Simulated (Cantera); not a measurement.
Standard-state values (1 bar) from the NASA 1993 polynomials, evaluated with Cantera. Values are per mole of reaction as written; species without (g) are pure solids or liquids, kept so even where they would boil at 1 bar. NbO: taken at fixed stoichiometry.

Problem. Between 648 and 848 K, where is each reaction favourable under standard conditions?
- Nb + 2 OH(g) ⇌ H2(g) + NbO2
- 4 NbO2(g) + O2(g) ⇌ 2 Nb2O5
- H2(g) + NbO2(g) ⇌ H2O(g) + NbO

Solution. 
- Nb + 2 OH(g) ⇌ H2(g) + NbO2: ΔG° is -733 kJ at 648 K and -691 kJ at 848 K; it stays negative (K > 1). ΔH° is -866 kJ and ΔS° -206 J/K at 848 K.
- 4 NbO2(g) + O2(g) ⇌ 2 Nb2O5: ΔG° is -2347 kJ at 648 K and -2156 kJ at 848 K; it stays negative (K > 1). ΔH° is -2956 kJ and ΔS° -943 J/K at 848 K.
- H2(g) + NbO2(g) ⇌ H2O(g) + NbO: ΔG° is -352 kJ at 648 K and -319 kJ at 848 K; it stays negative (K > 1). ΔH° is -460 kJ and ΔS° -167 J/K at 848 K.
